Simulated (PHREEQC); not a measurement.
Dissolve 0.069 mol/kgw HF, 0.00072 mol/kgw NH4F, 0.095 mol/kgw H2SiF6 and 0.22 mol/kgw H2SO4 at 20 °C. Closed to the air; pH follows from the charge balance.

Model: ion-association model, phreeqc.dat, run in PHREEQC.

Problem. Give the saturation index SI = log(IAP/K) of Quartz (SiO2), SiO2(a) (SiO2), Chalcedony (SiO2), before anything precipitates. Which could form?

Solution. Quartz -3.55; SiO2(a) -4.86; Chalcedony -4.00. All of them are undersaturated. (pH 0.48.)

SiF6-2 is the database's only silicon fluoride.

A positive SI says that a solid can form, not how fast.
